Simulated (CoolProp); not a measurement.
The fluid at 390.08 K and 0.168 MPa flows at 0.41 m/s in a round tube of 20 mm bore and 45 µm roughness, fully developed (64/Re and Nu = 3.66 if laminar; Colebrook and Gnielinski if turbulent). The same conditions are run with several fluids, on thermodynamics alone (safety and materials aside).

Computed with CoolProp (reference Helmholtz-energy equation of state of each fluid (R227EA: Lemmon 2016; R22: Kamei 1995; CHF3 (R23): Penoncello 2003; nitrogen: Span 2000; ethanol: Schroeder 2014)).

**Question.** Rank R227EA, R22, CHF3 (R23), nitrogen, ethanol by Reynolds number, highest first.

**Answer.** R227EA (4850), R22 (2060), ethanol (1750), CHF3 (R23) (1570), nitrogen (545)

```csv
fluid,Darcy friction factor,pressure drop (Pa/m),heat-transfer coefficient (W/(m² K)),mass flow (kg/h)
R227EA,0.0401,1.51,17.0,4.16
R22,0.0310,0.589,3.32,2.10
CHF3 (R23),0.0409,0.626,3.41,1.69
nitrogen,0.117,0.715,5.89,0.673
ethanol,0.0366,0.379,4.58,1.14
```

Transport values come from each fluid's own correlations; those of R227EA, R22 are estimates that may be off by 10 % or more.
